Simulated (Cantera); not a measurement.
Input (Python, Cantera) and output of one run.

```python
import numpy as np
import cantera as ct

gas_names = """
    C CH CH2 CH3 CH4 C2 C2H C2H2,acetylene C2H2,vinylidene C2H3,vinyl C2H4 C2H5 C2H6 C3 C3H3,propargyl
    C3H4,allene C3H4,propyne C3H4,cyclo- C3H5,allyl C3H6,propylene C3H6,cyclo- C3H7,n-propyl
    C3H7,i-propyl C3H8 C4 C4H2 C4H4,1,3-cyclo- C4H6,butadiene C4H6,2-butyne C4H6,cyclo- C4H8,1-butene
    C4H8,cis2-buten C4H8,tr2-butene C4H8,isobutene C4H8,cyclo- C4H9,n-butyl C4H9,i-butyl C4H9,s-butyl
    C4H9,t-butyl C4H10,isobutane C4H10,n-butane C5 C5H6,1,3cyclo- C5H8,cyclo- C5H10,1-pentene
    C5H10,cyclo- C5H11,pentyl C5H11,t-pentyl C5H12,n-pentane C5H12,i-pentane CH3C(CH3)2CH3 C6H2
    C6H5,phenyl C6H6 C6H10,cyclo- C6H12,1-hexene C6H12,cyclo- C6H13,n-hexyl C7H7,benzyl C7H8
    C7H14,1-heptene C7H15,n-heptyl C7H16,n-heptane C8H8,styrene C8H10,ethylbenz C8H16,1-octene
    C8H17,n-octyl C8H18,isooctane C8H18,n-octane C9H19,n-nonyl C10H8,naphthale C10H21,n-decyl
    C12H9,o-bipheny C12H10,bipheny H H2 Si SiC SiC2 SiC4H12 SiH SiH2 SiH3 SiH4 Si2 Si2C Si3
""".split()
cond_names = """
    C(gr) C6H6(L) C7H8(L) C8H18(L),n-octa Si(cr) Si(L) SiC(b)
""".split()


def load(file, names, dense=False):
    # The tables refer to 1 bar. Condensed volumes are neglected.
    table = {s.name: s for s in ct.Species.list_from_file(file)}
    out = []
    for n in names:
        d = dict(table[n].input_data)
        d["thermo"] = dict(d["thermo"], **{"reference-pressure": 1e5})
        if dense:
            d["equation-of-state"] = {"model": "constant-volume", "density": "1e6 g/cm^3"}
        out.append(ct.Species.from_dict(d))
    return out


gas = ct.Solution(thermo="ideal-gas", species=load("nasa_gas.yaml", gas_names))
cond = {s.name: ct.Solution(thermo="fixed-stoichiometry", species=[s], name=s.name)
        for s in load("nasa_condensed.yaml", cond_names, dense=True)}
atoms = {
    'CH3SiH3': {'C': 1, 'H': 6, 'Si': 1},
    'C2H4': {'C': 2, 'H': 4},
    'H2': {'H': 2},
}
top_T = {'C(gr)': 4500, 'SiC(b)': 3050}  # K; cautious upper limits of use, not melting points


def equilibrate(T, P, feed):
    n = {}
    for name, mol in feed.items():
        for a, k in atoms[name].items():
            n[a] = n.get(a, 0.0) + k * mol
    gas.TPX = T, P, n
    mass = sum(n.values()) * gas.mean_molecular_weight
    gas.equilibrate("TP")
    valid = [c for c in cond.values() if c.min_temp <= T <= top_T.get(c.name, c.max_temp)]
    mix = ct.Mixture([(gas, mass / gas.mean_molecular_weight)] + [(c, 0.0) for c in valid])
    mix.T, mix.P = T, P
    mix.equilibrate("TP", solver="vcs", rtol=1e-11, max_steps=5000)
    return mix


results = []
P = 36000  # Pa
for T in [2098, 2148, 2198, 2248, 2298, 2348, 2398, 2448, 2498, 2548, 2598]:
    for m in [22, 33, 44, 55, 66, 77, 88]:
        feed = {'CH3SiH3': 1, 'C2H4': 0.51, 'H2': m}  # mol
        mix = equilibrate(T, P, feed)
        results.append((T, P, feed, dict(zip(mix.species_names, mix.species_moles))))

for T, P, feed, n in results:
    print(f"{T:7g} {feed['H2']:10.4g}  " + (" + ".join(c for c in cond_names if n.get(c, 0) > 1e-12) or "gas only"))
```

It prints:

```
   2098         22  C(gr) + SiC(b)
   2098         33  C(gr) + SiC(b)
   2098         44  C(gr) + SiC(b)
   2098         55  C(gr) + SiC(b)
   2098         66  C(gr) + SiC(b)
   2098         77  C(gr) + SiC(b)
   2098         88  C(gr) + SiC(b)
   2148         22  C(gr) + SiC(b)
   2148         33  C(gr) + SiC(b)
   2148         44  C(gr) + SiC(b)
   2148         55  C(gr) + SiC(b)
   2148         66  C(gr) + SiC(b)
   2148         77  C(gr) + SiC(b)
   2148         88  C(gr) + SiC(b)
   2198         22  C(gr) + SiC(b)
   2198         33  C(gr) + SiC(b)
   2198         44  C(gr) + SiC(b)
   2198         55  C(gr) + SiC(b)
   2198         66  C(gr) + SiC(b)
   2198         77  C(gr) + SiC(b)
   2198         88  C(gr) + SiC(b)
   2248         22  C(gr) + SiC(b)
   2248         33  C(gr) + SiC(b)
   2248         44  C(gr) + SiC(b)
   2248         55  C(gr) + SiC(b)
   2248         66  C(gr) + SiC(b)
   2248         77  C(gr) + SiC(b)
   2248         88  C(gr) + SiC(b)
   2298         22  C(gr) + SiC(b)
   2298         33  C(gr) + SiC(b)
   2298         44  C(gr) + SiC(b)
   2298         55  C(gr) + SiC(b)
   2298         66  C(gr) + SiC(b)
   2298         77  C(gr) + SiC(b)
   2298         88  C(gr) + SiC(b)
   2348         22  C(gr) + SiC(b)
   2348         33  C(gr) + SiC(b)
   2348         44  C(gr) + SiC(b)
   2348         55  C(gr) + SiC(b)
   2348         66  C(gr) + SiC(b)
   2348         77  C(gr) + SiC(b)
   2348         88  C(gr) + SiC(b)
   2398         22  C(gr) + SiC(b)
   2398         33  C(gr) + SiC(b)
   2398         44  C(gr) + SiC(b)
   2398         55  C(gr) + SiC(b)
   2398         66  C(gr) + SiC(b)
   2398         77  C(gr) + SiC(b)
   2398         88  SiC(b)
   2448         22  C(gr) + SiC(b)
   2448         33  C(gr) + SiC(b)
   2448         44  C(gr) + SiC(b)
   2448         55  C(gr) + SiC(b)
   2448         66  SiC(b)
   2448         77  SiC(b)
   2448         88  SiC(b)
   2498         22  C(gr) + SiC(b)
   2498         33  C(gr) + SiC(b)
   2498         44  C(gr) + SiC(b)
   2498         55  SiC(b)
   2498         66  SiC(b)
   2498         77  SiC(b)
   2498         88  SiC(b)
   2548         22  C(gr) + SiC(b)
   2548         33  C(gr) + SiC(b)
   2548         44  C(gr) + SiC(b)
   2548         55  SiC(b)
   2548         66  SiC(b)
   2548         77  SiC(b)
   2548         88  SiC(b)
   2598         22  C(gr) + SiC(b)
   2598         33  C(gr) + SiC(b)
   2598         44  SiC(b)
   2598         55  SiC(b)
   2598         66  gas only
   2598         77  gas only
   2598         88  gas only
```

Method: chemical equilibrium by Gibbs-energy minimisation in Cantera with the NASA 1993 tables (ideal gas, pure condensed phases). The feed counts by its element totals alone.
